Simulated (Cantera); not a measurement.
## Dilute partial oxidation

An isothermal, constant-pressure homogeneous reactor starts with 2.58 % C2H6, 2.00 % O2, 95.4 % N2, equivalence ratio 4.5, at 1450 K and 100000 Pa.

Cantera simulation using GRI-Mech 3.0 (53 species, 325 reactions); the numbers are that mechanism's predictions, not measurements. The temperature is held fixed by assumption; the heat of reaction is taken as removed at once.

```json
[
 {"t (s)": "1.00e-6", "x C2H6": "0.0258", "x O2": "0.0200", "x CO": "3.34e-12", "x CH3": "1.40e-5", "x H2": "1.82e-8"},
 {"t (s)": "3.51e-6", "x C2H6": "0.0257", "x O2": "0.0200", "x CO": "3.02e-10", "x CH3": "4.83e-5", "x H2": "4.29e-7"},
 {"t (s)": "1.23e-5", "x C2H6": "0.0256", "x O2": "0.0200", "x CO": "2.94e-8", "x CH3": "0.000156", "x H2": "1.75e-5"},
 {"t (s)": "4.33e-5", "x C2H6": "0.0246", "x O2": "0.0199", "x CO": "4.70e-6", "x CH3": "0.000381", "x H2": "0.000642"},
 {"t (s)": "0.000152", "x C2H6": "0.0171", "x O2": "0.0186", "x CO": "0.000399", "x CH3": "0.000534", "x H2": "0.00637"},
 {"t (s)": "0.000534", "x C2H6": "0.00144", "x O2": "0.00947", "x CO": "0.00898", "x CH3": "0.000445", "x H2": "0.0246"},
 {"t (s)": "0.00187", "x C2H6": "0.000119", "x O2": "0.00236", "x CO": "0.0183", "x CH3": "0.000126", "x H2": "0.0338"},
 {"t (s)": "0.00658", "x C2H6": "3.50e-5", "x O2": "0.000859", "x CO": "0.0201", "x CH3": "4.69e-5", "x H2": "0.0361"},
 {"t (s)": "0.0231", "x C2H6": "1.07e-5", "x O2": "0.000289", "x CO": "0.0206", "x CH3": "1.91e-5", "x H2": "0.0368"},
 {"t (s)": "0.0811", "x C2H6": "2.95e-6", "x O2": "6.92e-5", "x CO": "0.0207", "x CH3": "8.10e-6", "x H2": "0.0370"},
 {"t (s)": "0.285", "x C2H6": "1.27e-6", "x O2": "5.98e-6", "x CO": "0.0206", "x CH3": "4.89e-6", "x H2": "0.0373"},
 {"t (s)": "1.00", "x C2H6": "1.06e-6", "x O2": "5.24e-9", "x CO": "0.0203", "x CH3": "4.43e-6", "x H2": "0.0381"}
]
```
x: mole fraction; the columns are a selection and need not sum to one.

Equilibrium at this temperature and pressure: C2H6 1.15e-8, O2 <1e-12, CO 0.0374, CH3 3.90e-7, H2 0.0660 (gas phase only).
